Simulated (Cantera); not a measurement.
Charge: 1 mol Al2O3, 2.4 mol MgCl2, 0.46 mol O2, held at 1023 K.

These are equilibrium values from Cantera (NASA tables, ideal gas, pure condensed phases), not measurements of a reactor. Candidate condensed phases: Al, AlCl3, Al2O3, Mg, MgAl2O4, MgCl2, MgO; 22 gas species. Mutual solubility and eutectic melting of coexisting phases are not modelled. Condensed phases not in the tables: alloys, solid solutions and most ternary compounds. Rates play no part.

**Question.** At 10.0 bar, list the 4 most abundant gas species with their mole fractions, and the condensed phases.

**Answer.** Cl2 0.999, O2 0.000404, Cl 0.000172, MgCl2 3.20e-5. Condensed: Al2O3(s) + MgAl2O4(s) + MgCl2(l).
